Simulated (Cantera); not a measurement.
Cantera with NASA thermochemical tables; ideal gases at 1 bar, condensed phases pure. Values are per mole of reaction as written; species without (g) are pure solids or liquids, kept so even where they would boil at 1 bar. VO: taken at fixed stoichiometry.

3 H2(g) + 2 VO + N2O(g) = 2 NH3(g) + V2O3

```json
[
 {"T (K)": "300", "ΔH° (kJ)": "-528.8", "ΔS° (J/K)": "-206.7", "ΔG° (kJ)": "-466.8", "log10 K": "81.27"},
 {"T (K)": "1348", "ΔH° (kJ)": "-551.4", "ΔS° (J/K)": "-244.5", "ΔG° (kJ)": "-221.8", "log10 K": "8.59"},
 {"T (K)": "1398", "ΔH° (kJ)": "-551.9", "ΔS° (J/K)": "-244.9", "ΔG° (kJ)": "-209.6", "log10 K": "7.83"},
 {"T (K)": "1448", "ΔH° (kJ)": "-552.3", "ΔS° (J/K)": "-245.2", "ΔG° (kJ)": "-197.3", "log10 K": "7.12"},
 {"T (K)": "1498", "ΔH° (kJ)": "-552.8", "ΔS° (J/K)": "-245.5", "ΔG° (kJ)": "-185.0", "log10 K": "6.45"},
 {"T (K)": "1548", "ΔH° (kJ)": "?", "ΔS° (J/K)": "?", "ΔG° (kJ)": "?", "log10 K": "?"},
 {"T (K)": "1598", "ΔH° (kJ)": "?", "ΔS° (J/K)": "?", "ΔG° (kJ)": "?", "log10 K": "?"},
 {"T (K)": "1648", "ΔH° (kJ)": "-553.8", "ΔS° (J/K)": "-246.2", "ΔG° (kJ)": "-148.2", "log10 K": "4.70"},
 {"T (K)": "1698", "ΔH° (kJ)": "-554.1", "ΔS° (J/K)": "-246.3", "ΔG° (kJ)": "-135.8", "log10 K": "4.18"},
 {"T (K)": "1748", "ΔH° (kJ)": "-554.4", "ΔS° (J/K)": "-246.5", "ΔG° (kJ)": "-123.5", "log10 K": "3.69"},
 {"T (K)": "1798", "ΔH° (kJ)": "?", "ΔS° (J/K)": "?", "ΔG° (kJ)": "?", "log10 K": "?"}
]
```

**Question.** Complete the blanks.

**Answer.** 
- 1548, ΔH° (kJ): -553.1
- 1548, ΔS° (J/K): -245.7
- 1548, ΔG° (kJ): -172.8
- 1548, log10 K: 5.83
- 1598, ΔH° (kJ): -553.5
- 1598, ΔS° (J/K): -246.0
- 1598, ΔG° (kJ): -160.5
- 1598, log10 K: 5.25
- 1798, ΔH° (kJ): -554.6
- 1798, ΔS° (J/K): -246.6
- 1798, ΔG° (kJ): -111.2
- 1798, log10 K: 3.23
